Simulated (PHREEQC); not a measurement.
1.4 g of hydrous ferric oxide (600 m²/g; 0.2 weak and 0.005 strong sites per Fe, Dzombak-Morel constants, diffuse double layer) in 1 kg of water with 0.05 mol/kgw of an inert sodium salt and 3.2e-05 mol CdCl2, at 25 °C; the pH is set by adding NaOH or the inert anion's acid. Oxygen is held at 0.21 atm. CO2 from the air is kept out. Precipitation was switched off in this run.

The series has 17 steps of pH, from 4 to 10.

Computed with PHREEQC (ion-association model, wateq4f.dat).

Question: Near which pH is half of the Cd sorbed, and on which side is more sorbed?

Answer: Near pH 6.0, with more sorbed at higher pH.

Complexes and solids missing from the database can't appear.
